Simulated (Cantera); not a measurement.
Input (Python, Cantera) and output of one run.

```python
import numpy as np
import cantera as ct

gas_names = """
    O2
""".split()
cond_names = """
    Ti(a) Ti(b) Ti(L) TiO(a) TiO(b) TiO(L) AL(cr) AL(L) AL2O3(a) AL2O3(L) V(cr) V(L) V2O3(s) V2O3(L)
    Cu(cr) Cu(L) Cu2O(s) Cu2O(L) V2O5(s) V2O5(L)
""".split()


# ... load() reads the species with a 1 bar reference pressure and builds the phases ...
species = {s.name: s for s in load("nasa_gas.yaml", gas_names) + load("nasa_condensed.yaml", cond_names)}
# Each term lists the table entries of one substance; the one whose range holds T is used.
reactions = {
    '2 Ti + O2(g) = 2 TiO':
        [(-2, ['Ti(a)', 'Ti(b)', 'Ti(L)']), (-1, ['O2']), (2, ['TiO(a)', 'TiO(b)', 'TiO(L)'])],
    '1.333 Al + O2(g) = 0.6667 Al2O3':
        [(-1.3333333333333333, ['AL(cr)', 'AL(L)']), (-1, ['O2']), (0.6666666666666666, ['AL2O3(a)', 'AL2O3(L)'])],
    '1.333 V + O2(g) = 0.6667 V2O3':
        [(-1.3333333333333333, ['V(cr)', 'V(L)']), (-1, ['O2']), (0.6666666666666666, ['V2O3(s)', 'V2O3(L)'])],
    '4 Cu + O2(g) = 2 Cu2O':
        [(-4, ['Cu(cr)', 'Cu(L)']), (-1, ['O2']), (2, ['Cu2O(s)', 'Cu2O(L)'])],
    '0.8 V + O2(g) = 0.4 V2O5':
        [(-0.8, ['V(cr)', 'V(L)']), (-1, ['O2']), (0.4, ['V2O5(s)', 'V2O5(L)'])],
}


def pick(names, T):
    return next(species[n] for n in names if species[n].thermo.min_temp <= T <= species[n].thermo.max_temp)


results = []
for label, terms in reactions.items():
    print(label)
    print("     T/K   dH/kJ  dS/(J/K)   dG/kJ   log10 K")
    for T in [1175, 1325, 1475, 1625, 1775, 1925]:
        used = [(nu, pick(names, T)) for nu, names in terms]
        dH = sum(nu * s.thermo.h(T) for nu, s in used) / 1e6
        dS = sum(nu * s.thermo.s(T) for nu, s in used) / 1e3
        dG = dH - T * dS / 1e3
        logK = -dG * 1e6 / (ct.gas_constant * T * np.log(10))
        results.append((label, T, dH, dS, dG, logK, [s.name for _, s in used]))
        print(f"{T:8g} {dH:8.1f} {dS:8.1f} {dG:8.1f} {logK:8.2f}")
```

Output:

```
2 Ti + O2(g) = 2 TiO
     T/K   dH/kJ  dS/(J/K)   dG/kJ   log10 K
    1175  -1081.9   -188.4   -860.5    38.25
    1325  -1068.6   -177.8   -833.0    32.84
    1475  -1063.5   -174.2   -806.6    28.56
    1625  -1058.3   -170.8   -780.7    25.10
    1775  -1053.2   -167.8   -755.3    22.23
    1925  -1048.1   -165.0   -730.4    19.82
1.333 Al + O2(g) = 0.6667 Al2O3
     T/K   dH/kJ  dS/(J/K)   dG/kJ   log10 K
    1175  -1128.0   -220.5   -868.8    38.62
    1325  -1126.8   -219.6   -835.8    32.95
    1475  -1125.5   -218.6   -803.0    28.44
    1625  -1124.0   -217.7   -770.2    24.76
    1775  -1122.5   -216.8   -737.7    21.71
    1925  -1120.9   -216.0   -705.2    19.14
1.333 V + O2(g) = 0.6667 V2O3
     T/K   dH/kJ  dS/(J/K)   dG/kJ   log10 K
    1175   -798.8   -157.9   -613.3    27.26
    1325   -796.0   -155.7   -589.7    23.25
    1475   -793.2   -153.7   -566.5    20.06
    1625   -790.3   -151.8   -543.6    17.47
    1775   -787.4   -150.1   -521.0    15.33
    1925   -784.3   -148.4   -498.6    13.53
4 Cu + O2(g) = 2 Cu2O
     T/K   dH/kJ  dS/(J/K)   dG/kJ   log10 K
    1175   -333.0   -142.2   -166.0     7.38
    1325   -330.9   -140.4   -144.8     5.71
    1475   -380.8   -177.2   -119.3     4.23
    1625   -246.8    -89.0   -102.2     3.28
    1775   -242.0    -86.2    -89.1     2.62
    1925   -237.4    -83.7    -76.3     2.07
0.8 V + O2(g) = 0.4 V2O5
     T/K   dH/kJ  dS/(J/K)   dG/kJ   log10 K
    1175   -582.7   -132.1   -427.5    19.00
    1325   -580.5   -130.4   -407.8    16.08
    1475   -578.5   -128.9   -388.3    13.75
    1625   -576.8   -127.8   -369.1    11.86
    1775   -575.4   -127.0   -350.0    10.30
    1925   -574.2   -126.4   -331.0     8.98
```

Source: NASA polynomial tables (part measured, part estimated), evaluated in Cantera. TiO: taken at fixed stoichiometry. Condensed species are held in their standard states even where they would react or evaporate.
